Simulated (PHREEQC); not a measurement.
Part of a PHREEQC output (ion-association model, wateq4f.dat) (species under 1e-09 mol/kgw left out):

```
Initial solution 1.

-----------------------------Solution composition------------------------------

	Elements           Molality       Moles

	As(5)             1.000e-02   1.000e-02
	Cl                2.460e-01   2.460e-01
	Fe(3)             8.200e-02   8.200e-02
	Na                2.000e-02   2.000e-02
	S(6)              1.400e-03   1.400e-03

----------------------------Description of solution----------------------------

                                       pH  =   2.034      Charge balance
                                       pe  =   4.000
                        Activity of water  =   0.995
                 Ionic strength (mol/kgw)  =   3.550e-01
                       Mass of water (kg)  =   1.000e+00
                 Total alkalinity (eq/kg)  =  -1.568e-01
                       Temperature (°C)  =  25.00
                  Electrical balance (eq)  =  -1.605e-10
 Percent error, 100*(Cat-|An|)/(Cat+|An|)  =  -0.00
                               Iterations  =  13
                                  Total H  = 1.110748e+02
                                  Total O  = 5.557660e+01

----------------------------Distribution of species----------------------------

                                               Log       Log       Log    mole V
   Species          Molality    Activity  Molality  Activity     Gamma  cm³/mol

   H+              1.193e-02   9.256e-03    -1.924    -2.034    -0.110      0.00
   H2O             5.551e+01   9.946e-01     1.744    -0.002     0.000     18.07
As(5)         1.000e-02
   H3AsO4          5.544e-03   6.016e-03    -2.256    -2.221     0.036     (0)
   H2AsO4-         4.456e-03   3.257e-03    -2.351    -2.487    -0.136     (0)
   HAsO4-2         8.528e-08   2.435e-08    -7.069    -7.614    -0.544     (0)
Cl            2.460e-01
   Cl-             2.010e-01   1.343e-01    -0.697    -0.872    -0.175     (0)
   FeCl+2          3.205e-02   7.790e-03    -1.494    -2.108    -0.614     (0)
   FeCl2+          6.394e-03   4.674e-03    -2.194    -2.330    -0.136     (0)
   FeCl3           5.785e-05   6.278e-05    -4.238    -4.202     0.036     (0)
Fe(3)         8.200e-02
   FeCl+2          3.205e-02   7.790e-03    -1.494    -2.108    -0.614     (0)
   Fe+3            1.878e-02   1.920e-03    -1.726    -2.717    -0.990     (0)
   Fe2(OH)2+4      7.193e-03   4.778e-05    -2.143    -4.321    -2.178     (0)
   FeCl2+          6.394e-03   4.674e-03    -2.194    -2.330    -0.136     (0)
   FeOH+2          5.482e-03   1.332e-03    -2.261    -2.875    -0.614     (0)
   Fe3(OH)4+5      1.196e-03   4.732e-07    -2.922    -6.325    -3.403     (0)
   FeSO4+          1.119e-03   7.856e-04    -2.951    -3.105    -0.154     (0)
   FeHSO4+2        6.821e-05   1.947e-05    -4.166    -4.711    -0.544     (0)
   Fe(OH)2+        6.662e-05   4.741e-05    -4.176    -4.324    -0.148     (0)
   FeCl3           5.785e-05   6.278e-05    -4.238    -4.202     0.036     (0)
   Fe(SO4)2-       8.773e-07   6.413e-07    -6.057    -6.193    -0.136     (0)
Na            2.000e-02
   Na+             2.000e-02   1.436e-02    -1.699    -1.843    -0.144     (0)
   NaSO4-          3.773e-06   2.685e-06    -5.423    -5.571    -0.148     (0)
S(6)          1.400e-03
   FeSO4+          1.119e-03   7.856e-04    -2.951    -3.105    -0.154     (0)
   SO4-2           1.586e-04   3.731e-05    -3.800    -4.428    -0.629     (0)
   FeHSO4+2        6.821e-05   1.947e-05    -4.166    -4.711    -0.544     (0)
   HSO4-           4.871e-05   3.358e-05    -4.312    -4.474    -0.162     (0)
   NaSO4-          3.773e-06   2.685e-06    -5.423    -5.571    -0.148     (0)
   Fe(SO4)2-       8.773e-07   6.413e-07    -6.057    -6.193    -0.136     (0)

------------------------------Saturation indices-------------------------------

  Phase               SI** log IAP   log K(298 K,   1 atm)

  As2O5(cr)       -12.66     -4.43    8.23  As2O5
  Fe(OH)2.7Cl.3     5.55      2.51   -3.04  Fe(OH)2.7Cl0.3
  Fe(OH)3(a)       -1.51      3.38    4.89  Fe(OH)3
  Goethite          4.38      3.38   -1.00  FeOOH
  H2(g)           -12.07    -15.22   -3.15  H2
  H2O(g)           -1.51     -0.00    1.51  H2O
  Halite           -4.30     -2.71    1.58  NaCl
  Hematite         10.77      6.76   -4.01  Fe2O3
  Jarosite-Na      -1.38     -6.66   -5.28  NaFe3(SO4)2(OH)6
  JarositeH        -1.46     -6.85   -5.39  (H3O)Fe3(SO4)2(OH)6
  Maghemite         0.38      6.76    6.39  Fe2O3
  Mirabilite       -7.02     -8.14   -1.11  Na2SO4:10H2O
  O2(g)           -59.06    -61.95   -2.89  O2
  Scorodite         0.30    -19.95  -20.25  FeAsO4:2H2O
  Thenardite       -7.93     -8.11   -0.18  Na2SO4

**For a gas, SI = log10(fugacity). Fugacity = pressure * phi / 1 atm.
  For ideal gases, phi = 1.
```

Question: What share of the Fe does its main species hold, and what mean charge does dissolved Fe carry?

Answer: FeCl+2 holds 39 % of the Fe; over all its species the charge per Fe is 2.12.

No solid was allowed to form. Saturation is exceeded, for instance for Scorodite, Hematite (slow to form); the values hold only as long as no solid forms. The database's scorodite may be far more soluble than the real mineral, and it has no iron arsenate complexes; the constant wasn't checked at its source. Rows of some solids may be left out of the saturation table. The pe isn't typed and stays at its default of 4, so the indices of metals, sulfur and redox gases mean little.
